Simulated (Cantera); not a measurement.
A closed system holds: 1 mol NF3, 0.57 mol SO2, 7.3 mol N2, equilibrated at 2748.15 K and 0.100 bar.

Cantera equilibrium calculation (NASA polynomials, part measured and part estimated; ideal gas, pure solids and liquids). Candidate condensed phases: S; 35 gas species. The numbers say what is thermodynamically allowed, not how fast it happens.

Base state: N2 0.670, F 0.258, SO2 0.0245, SO 0.0201, O 0.0111, O2 0.00632, NO 0.00547, S 0.00375 (mole fractions); condensed: gas only.

Task: What changes in the equilibrium state with this change: pressure from 0.100 bar to 65.0 Pa?

Result: 
| species | before | after |
|---|---|---|
| N2 | 0.670 | 0.630 |
| F | 0.258 | 0.243 |
| O | 0.0111 | 0.0759 |
| S | 0.00375 | 0.0368 |
| SO2 | 0.0245 | 0.000474 |
| SO | 0.0201 | 0.00875 |
| SF2 | 3.48e-5 | 1.28e-8 |
| SF | 0.000530 | 3.18e-5 |
| N | 6.13e-6 | 7.37e-5 |
| O2 | 0.00632 | 0.00192 |
| NO | 0.00547 | 0.00292 |

Task: What changes in the equilibrium state with this change: temperature from 2748.15 K to 950 K?

Result: 
| species | before | after |
|---|---|---|
| N2 | 0.670 | 0.883 |
| SF6 | <1e-9 | 0.0526 |
| O2 | 0.00632 | 0.0526 |
| F | 0.258 | 3.10e-5 |
| SO2 | 0.0245 | <1e-9 |
| SO | 0.0201 | <1e-9 |
| O | 0.0111 | <1e-9 |
| SO2F2 | 1.05e-8 | 0.0119 |
| S | 0.00375 | <1e-9 |
| SF | 0.000530 | <1e-9 |
| S2 | 0.000110 | <1e-9 |
| SF2 | 3.48e-5 | <1e-9 |
| NO | 0.00547 | 9.29e-6 |

Task: What changes in the equilibrium state with this change: NF3 replaced by SF6?

Result: 
| species | before | after |
|---|---|---|
| N2 | 0.670 | 0.495 |
| F | 0.258 | 0.400 |
| SO | 0.0201 | 0.0430 |
| S | 0.00375 | 0.0289 |
| O | 0.0111 | 0.00307 |
| SO2 | 0.0245 | 0.0145 |
| S2 | 0.000110 | 0.00653 |
| SF2 | 3.48e-5 | 0.000644 |
| S2O | 3.99e-6 | 6.58e-5 |
| O2 | 0.00632 | 0.000486 |
| SF | 0.000530 | 0.00633 |
The tables' values for SOF2 are old estimates; treat these amounts as uncertain.
